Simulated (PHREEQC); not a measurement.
A solution holds 0.034 mol/kgw MgCl2, 0.00061 mol/kgw Na2SO4 and 0.22 mol/kgw KCl, at 25 °C. Closed to the air; pH follows from the charge balance.

Equilibrium calculation in PHREEQC: ion-association model, wateq4f.dat.

```json
[
 {"quantity": "MgOH+ (mol/kgw)", "before": "2.26e-7", "after": "1.10e-7"},
 {"quantity": "SI of Brucite (Mg(OH)2)", "before": "-5.53", "after": "-5.98"}
]
```

**Question.** Name the change that produced these shifts.
A. diluted 10-fold with water
B. temperature from 25 to 10 °C
C. Na2SO4 left out
D. diluted 5-fold with water
E. temperature from 25 to 50 °C

**Answer.** B, temperature from 25 to 10 °C

No solid was allowed to form. Constants without temperature data keep their 25 °C values here.
